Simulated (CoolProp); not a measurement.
R1123 at 298.15 K and 11.7 MPa is throttled through a valve to 7.7 MPa with no heat exchange. Each further row changes one setting.

Computed with CoolProp (reference Helmholtz-energy equation of state, Akasaka 2020).

```csv
case,temperature change (K),final density (kg/m³)
as stated,-0.4,1060
outlet pressure 2.31 MPa,-2.1,1010
outlet pressure 10 MPa,-0.1,1080
```
